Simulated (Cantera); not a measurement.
An adiabatic, constant-pressure homogeneous reactor starts with C₂H₄ : O₂ : N₂ = 1 : 5.08 : 15.3 (molar parts), equivalence ratio 0.59, at 1423 K and 300 Torr. Integrator tolerance rtol = 1e-08.

Detailed kinetics in Cantera: GRI-Mech 3.0 (53 species, 325 reactions). GRI-Mech 3.0 was tuned for natural gas; its chemistry of ethylene as a main component is partial and can be far from experiment.

### Question
What does this change do: N2 15.3 to 21 parts?

### Answer
```json
[
 {"quantity": "time of steepest temperature rise", "before": "0.116 ms", "after": "0.139 ms"},
 {"quantity": "temperature at 2.00 s", "before": "2591 K", "after": "2468 K"},
 {"quantity": "equilibrium temperature", "before": "2591 K", "after": "2468 K"},
 {"quantity": "x(C₂H₄) at 2.00 s", "before": "<1e-12 (gas-phase equilibrium <1e-12)", "after": "<1e-12 (gas-phase equilibrium <1e-12)"},
 {"quantity": "x(O₂) at 2.00 s", "before": "0.0905 (gas-phase equilibrium 0.0905)", "after": "0.0715 (gas-phase equilibrium 0.0715)"},
 {"quantity": "x(CH₂O) at 2.00 s", "before": "1.29e-11 (gas-phase equilibrium 1.29e-11)", "after": "3.57e-12 (gas-phase equilibrium 3.57e-12)"},
 {"quantity": "x(N₂O) at 2.00 s", "before": "5.44e-7 (gas-phase equilibrium 5.44e-7)", "after": "4.30e-7 (gas-phase equilibrium 4.30e-7)"},
 {"quantity": "x(H₂O) at 2.00 s", "before": "0.0772 (gas-phase equilibrium 0.0772)", "after": "0.0651 (gas-phase equilibrium 0.0651)"},
 {"quantity": "x(C₂H₆) at 2.00 s", "before": "<1e-12 (gas-phase equilibrium <1e-12)", "after": "<1e-12 (gas-phase equilibrium <1e-12)"},
 {"quantity": "x(H) at 2.00 s", "before": "0.00360 (gas-phase equilibrium 0.00360)", "after": "0.00154 (gas-phase equilibrium 0.00154)"}
]
```
